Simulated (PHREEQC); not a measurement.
PHREEQC input (ion-association model, wateq4f.dat):

```
SOLUTION 1
  temp 20
  units mmol/kgw
  pH 7 charge
  Cl 46.8
  Cu(2) 3.9
  N(5) 0.087
  Na 39
END
```

Output:

```
Initial solution 1.

-----------------------------Solution composition------------------------------

	Elements           Molality       Moles

	Cl                4.680e-02   4.680e-02
	Cu(2)             3.900e-03   3.900e-03
	N(5)              8.700e-05   8.700e-05
	Na                3.900e-02   3.900e-02

----------------------------Description of solution----------------------------

                                       pH  =   4.127      Charge balance
                                       pe  =   4.000
                        Activity of water  =   0.998
                 Ionic strength (mol/kgw)  =   5.043e-02
                       Mass of water (kg)  =   1.000e+00
                 Total alkalinity (eq/kg)  =  -8.700e-05
                       Temperature (°C)  =  20.00
                  Electrical balance (eq)  =   7.247e-12
 Percent error, 100*(Cat-|An|)/(Cat+|An|)  =   0.00
                               Iterations  =  10
                                  Total H  = 1.110125e+02
                                  Total O  = 5.550648e+01

----------------------------Distribution of species----------------------------

                                               Log       Log       Log    mole V
   Species          Molality    Activity  Molality  Activity     Gamma  cm³/mol

   H+              8.738e-05   7.466e-05    -4.059    -4.127    -0.068      0.00
   OH-             1.118e-10   9.080e-11    -9.952   -10.042    -0.090     (0)
   H2O             5.551e+01   9.985e-01     1.744    -0.001     0.000     18.05
Cl            4.680e-02
   Cl-             4.662e-02   3.793e-02    -1.331    -1.421    -0.090     (0)
   CuCl+           1.755e-04   1.434e-04    -3.756    -3.844    -0.088     (0)
   CuCl2           2.732e-06   2.764e-06    -5.563    -5.558     0.005     (0)
   CuCl3-          4.161e-10   3.400e-10    -9.381    -9.469    -0.088     (0)
   CuCl4-2         1.234e-13   5.745e-14   -12.909   -13.241    -0.332     (0)
Cu(2)         3.900e-03
   Cu+2            3.721e-03   1.801e-03    -2.429    -2.744    -0.315     (0)
   CuCl+           1.755e-04   1.434e-04    -3.756    -3.844    -0.088     (0)
   CuCl2           2.732e-06   2.764e-06    -5.563    -5.558     0.005     (0)
   CuOH+           2.948e-07   2.409e-07    -6.530    -6.618    -0.088     (0)
   Cu2(OH)2+2      3.356e-08   1.533e-08    -7.474    -7.815    -0.340     (0)
   Cu(OH)2         6.654e-09   6.731e-09    -8.177    -8.172     0.005     (0)
   CuCl3-          4.161e-10   3.400e-10    -9.381    -9.469    -0.088     (0)
   CuCl4-2         1.234e-13   5.745e-14   -12.909   -13.241    -0.332     (0)
   Cu(OH)3-        6.599e-18   5.425e-18   -17.181   -17.266    -0.085     (0)
   Cu(OH)4-2       3.170e-26   1.448e-26   -25.499   -25.839    -0.340     (0)
H(0)          8.206e-20
   H2              4.103e-20   4.151e-20   -19.387   -19.382     0.005     (0)
N(5)          8.700e-05
   NO3-            8.700e-05   7.022e-05    -4.060    -4.154    -0.093     (0)
Na            3.900e-02
   Na+             3.900e-02   3.214e-02    -1.409    -1.493    -0.084     (0)
O(0)          0.000e+00
   O2              0.000e+00   0.000e+00   -55.264   -55.259     0.005     (0)

------------------------------Saturation indices-------------------------------

  Phase               SI** log IAP   log K(293 K,   1 atm)

  Atacamite        -2.10      5.47    7.57  Cu2(OH)3Cl
  Cu(OH)2          -3.32      5.51    8.83  Cu(OH)2
  Cu2(OH)3NO3      -6.72      2.74    9.46  Cu2(OH)3NO3
  H2(g)           -16.25    -19.38   -3.13  H2
  H2O(g)           -1.64     -0.00    1.64  H2O
  Halite           -4.48     -2.91    1.57  NaCl
  Melanothallite   -9.47     -5.59    3.88  CuCl2
  O2(g)           -52.40    -55.26   -2.85  O2
  Tenorite         -2.30      5.51    7.81  CuO

**For a gas, SI = log10(fugacity). Fugacity = pressure * phi / 1 atm.
  For ideal gases, phi = 1.
```

This is a speciation only: nothing precipitates in the calculation. Complexes and solids missing from the database can't appear. Rows of some solids may be left out of the saturation table. The pe isn't typed and stays at its default of 4, so the indices of metals, sulfur and redox gases mean little.
